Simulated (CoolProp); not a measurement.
Vapour-liquid equilibrium of R134a (1) + CF3OCH3 (HFE-143m) (2) at 204 kPa; x and y are mole fractions of (1).

Computed with CoolProp (multi-fluid Helmholtz-energy mixture model, Tillner-Roth 1994 and Akasaka 2012; pair parameters Bell 2016).

**Question.** Give the bubble temperature and the first vapour's composition at x = 0.25, 0.75, 0.85. Is there an azeotrope?

**Answer.** x = 0.25: -7.6 °C, y = 0.279; x = 0.75: -9.1 °C, y = 0.765; x = 0.85: -9.3 °C, y = 0.859. No azeotrope shows between x = 0.05 and 0.95.

Pair parameters are fitted to limited data, so mixtures are less certain than the pure fluids.
